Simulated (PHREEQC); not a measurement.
**Hard or scaling water (model solution)**

Solution (20 °C): 0.23 mol/kgw SrCl2, 0.0089 mol/kgw Na2SO4 and 0.555 mol/kgw NaCl. Closed to the air; pH follows from the charge balance.

The numbers come from PHREEQC with the ion-association model, wateq4f.dat.

**Question.** Give the saturation index SI = log(IAP/K) of Halite (NaCl), Mirabilite (Na2SO4:10H2O), Celestite (SrSO4), before anything precipitates. Which could form?

**Answer.** Halite -2.17; Mirabilite -2.84; Celestite +2.06. Supersaturated: Celestite.

Caution: at this ionic strength the ion-association model is outside its range; a Pitzer model would be the better tool where its parameters exist.

A positive SI says that a solid can form, not how fast.
